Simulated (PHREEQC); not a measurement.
0.063 g of hydrous ferric oxide (600 m²/g; 0.2 weak and 0.005 strong sites per Fe, Dzombak-Morel constants, diffuse double layer) in 1 kg of water with 0.3 mol/kgw of an inert sodium salt and 3e-05 mol PbCl2 and 0.00018 mol NaH2PO4, at 25 °C; the pH is set by adding NaOH or the inert anion's acid. Oxygen is held at 0.21 atm. No CO2 enters from the air. Nothing may precipitate in this run.

Base run: PHREEQC, ion-association model, wateq4f.dat. Each further column changes one thing. The table gives P sorbed (%).

```tsv
pH	base	no electrostatic term (-no_edl)	background salt from 0.3 to 0.03 mol/kgw	oxide from 0.063 to 0.32 g/kgw	0.0002 mol/kgw CaCl2 added
4	66.3	50.7	70.5	99.9	66.3
5	61.8	51.8	[?]	99.9	61.8
6.5	46.8	[?]	47.2	99.8	46.8
7.5	36.6	54.6	37.2	96.9	36.5
8.5	21.0	50.5	21.5	68.6	21.5
9.5	7.5	36.3	7.2	21.6	[?]
11	0.1	4.3	0.1	0.4	0.4
12	0.0	[?]	0.0	0.0	0.0
```

Problem. Fill in the missing entries.

Solution. 
- 5, background salt from 0.3 to 0.03 mol/kgw: 64.1
- 6.5, no electrostatic term (-no_edl): 54.5
- 9.5, 0.0002 mol/kgw CaCl2 added: 11.6
- 12, no electrostatic term (-no_edl): 0.2

In at least one series the solution becomes supersaturated in solids that the run did not let form, among them Pb(OH)2, Clpyromorphite, Hxypyromorphite. H3PO4, which wateq4f.dat lacks, is added to it with the constant of phreeqc.dat. The database has no phosphate complexes of Pb.
